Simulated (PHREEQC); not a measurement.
Part of a PHREEQC output (ion-association model, phreeqc.dat) (species under 1e-09 mol/kgw left out):

```
Initial solution 1.

-----------------------------Solution composition------------------------------

	Elements           Molality       Moles

	Ca                5.410e-03   5.410e-03
	Cl                5.522e-02   5.522e-02  Charge balance
	K                 2.200e-03   2.200e-03
	Mg                2.140e-02   2.140e-02
	Na                9.320e-02   9.320e-02
	S(6)              5.730e-02   5.730e-02
	Si                1.730e-04   1.730e-04

----------------------------Description of solution----------------------------

                                       pH  =   2.080
                                       pe  =  12.800
    Specific Conductance (µS/cm,  25°C)  = 14663
                        Density (g/cm³)  =   1.00576
                               Volume (L)  =   1.00468
                        Activity of water  =   0.996
                 Ionic strength (mol/kgw)  =   1.798e-01
                       Mass of water (kg)  =   1.000e+00
                 Total alkalinity (eq/kg)  =  -2.080e-02
                       Temperature (°C)  =  25.00
                  Electrical balance (eq)  =  -3.514e-14
 Percent error, 100*(Cat-|An|)/(Cat+|An|)  =  -0.00
                               Iterations  =   8
                                  Total H  = 1.110339e+02
                                  Total O  = 5.573611e+01

----------------------------Distribution of species----------------------------

                                               Log       Log       Log    mole V
   Species          Molality    Activity  Molality  Activity     Gamma  cm³/mol

   H+              1.037e-02   8.318e-03    -1.984    -2.080    -0.096      0.00
   H2O             5.551e+01   9.961e-01     1.744    -0.002     0.000     18.07
Ca            5.410e-03
   Ca+2            3.423e-03   1.133e-03    -2.466    -2.946    -0.480    -17.25
   CaSO4           1.847e-03   1.925e-03    -2.734    -2.716     0.018      7.50
   CaHSO4+         1.401e-04   1.052e-04    -3.854    -3.978    -0.124     (0)
Cl            5.522e-02
   Cl-             5.522e-02   3.995e-02    -1.258    -1.398    -0.141     18.44
K             2.200e-03
   K+              2.067e-03   1.488e-03    -2.685    -2.827    -0.143      9.32
   KSO4-           1.327e-04   9.990e-05    -3.877    -4.000    -0.123     34.47
Mg            2.140e-02
   Mg+2            1.219e-02   4.287e-03    -1.914    -2.368    -0.454    -20.96
   MgSO4           9.211e-03   9.600e-03    -2.036    -2.018     0.018      5.84
Na            9.320e-02
   Na+             8.894e-02   6.698e-02    -1.051    -1.174    -0.123     -0.96
   NaSO4-          4.261e-03   3.207e-03    -2.370    -2.494    -0.123     17.33
S(6)          5.730e-02
   SO4-2           3.142e-02   9.553e-03    -1.503    -2.020    -0.517     15.99
   HSO4-           1.029e-02   7.725e-03    -1.988    -2.112    -0.124     40.63
   MgSO4           9.211e-03   9.600e-03    -2.036    -2.018     0.018      5.84
   NaSO4-          4.261e-03   3.207e-03    -2.370    -2.494    -0.123     17.33
   CaSO4           1.847e-03   1.925e-03    -2.734    -2.716     0.018      7.50
   CaHSO4+         1.401e-04   1.052e-04    -3.854    -3.978    -0.124     (0)
   KSO4-           1.327e-04   9.990e-05    -3.877    -4.000    -0.123     34.47
Si            1.730e-04
   H4SiO4          1.730e-04   1.803e-04    -3.762    -3.744     0.018     52.08

------------------------------Saturation indices-------------------------------

  Phase               SI** log IAP   log K(298 K,   1 atm)

  Chalcedony       -0.19     -3.74   -3.55  SiO2
  Chrysotile      -34.31     -2.11   32.20  Mg3Si2O5(OH)4
  Gypsum           -0.39     -4.97   -4.58  CaSO4:2H2O
  H2(g)           -29.81    -32.91   -3.10  H2
  H2O(g)           -1.50     -0.00    1.50  H2O
  Halite           -4.14     -2.57    1.57  NaCl
  O2(g)           -23.67    -26.56   -2.89  O2
  Quartz            0.24     -3.74   -3.98  SiO2
  Sepiolite       -23.41     -7.65   15.76  Mg2Si3O7.5OH:3H2O
  Sepiolite(d)    -26.31     -7.65   18.66  Mg2Si3O7.5OH:3H2O
  SiO2(a)          -1.03     -3.74   -2.71  SiO2
  Sylvite          -5.13     -4.23    0.90  KCl
  Talc            -30.99     -9.59   21.40  Mg3Si4O10(OH)2

**For a gas, SI = log10(fugacity). Fugacity = pressure * phi / 1 atm.
  For ideal gases, phi = 1.
```

Problem. What share of the Na does its main species hold, and what mean charge does dissolved Na carry?

Solution. Na+ holds 95 % of the Na; over all its species the charge per Na is 0.91.

Precipitation was switched off in this run. Saturation is exceeded, for instance for Quartz (slow to form); the values hold only as long as no solid forms. Rows of some solids may be left out of the saturation table.
